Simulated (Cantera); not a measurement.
# Thermal oxidation and active oxidation of silicon: Si + H2O + N2

Feed: 1 mol Si, a varied amount of H2O, 7.4 mol N2, held at 0.100 bar.

Method: chemical equilibrium by Gibbs-energy minimisation in Cantera with the NASA 1993 tables (ideal gas, pure condensed phases). Candidate condensed phases: H2O, Si, SiO2, Si2N2O, Si3N4; 35 gas species. Mutual solubility and eutectic melting of coexisting phases are not modelled. The tables hold silica as quartz up to 1696 K and as liquid above; real silica turns to tridymite and cristobalite and melts near 1996 K. Rates play no part.

Task: Map the stable condensed phases over T = 1300, 1350, 1400, 1450, 1500, 1550, 1600, 1650, 1700, 1750, 1800, 1850, 1900, 1950 °C and n(H2O) in mol = 0.14, 0.19, 0.25, 0.33, 0.45, 0.6, 0.81, 1.1, 1.5, 2, 2.6, 3.6, 4.8.

Result: 
```
T in °C \ n(H2O) in mol
         0.14 0.19 0.25 0.33 0.45  0.6 0.81  1.1  1.5    2  2.6  3.6  4.8
   1950     A    A    A    A    A    A    A    B    C    C    C    C    C
   1900     A    A    A    A    A    A    A    C    C    C    C    C    C
   1850     A    A    A    A    A    A    A    C    C    C    C    C    C
   1800     A    A    A    A    A    A    A    C    C    C    C    C    C
   1750     A    A    A    A    A    A    A    C    C    C    C    C    C
   1700     A    A    A    A    D    D    E    C    C    C    C    C    C
   1650     F    F    F    F    F    E    E    C    C    C    C    C    C
   1600     F    F    F    F    F    E    E    C    C    C    C    C    C
   1550     F    F    F    F    F    E    G    G    C    C    C    C    C
   1500     F    F    F    F    F    G    G    G    G    C    C    C    C
   1450     F    F    F    F    F    G    G    G    G    C    C    C    C
   1400     F    F    F    F    F    G    G    G    G    C    C    C    C
   1350     F    F    F    F    F    G    G    G    G    C    C    C    C
   1300     F    F    F    F    F    G    G    G    G    C    C    C    C
```
A: Si; B: gas only; C: SiO2; D: Si + Si2N2O; E: Si2N2O; F: Si2N2O + Si3N4; G: SiO2 + Si2N2O.
